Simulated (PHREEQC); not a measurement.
## Nickel, zinc or cadmium bath: an equilibrium model

Solution (25 °C): 0.28 mol/kgw CdSO4, 0.0084 mol/kgw KCl and 0.34 mol/kgw MnSO4. Closed to the air; pH follows from the charge balance.

Equilibrium calculation in PHREEQC: ion-association model, wateq4f.dat.

### Question
Give the saturation index SI = log(IAP/K) of Pyrochroite (Mn(OH)2), CdOHCl (CdOHCl), Cd(OH)2 (Cd(OH)2), before anything precipitates. Which could form?

### Answer
Pyrochroite -4.71; CdOHCl -1.98; Cd(OH)2 -3.43. All of them are undersaturated. (pH 5.95.)

The ionic strength is past about 0.7 mol/kgw, beyond the range of this activity model, so the values are rough.
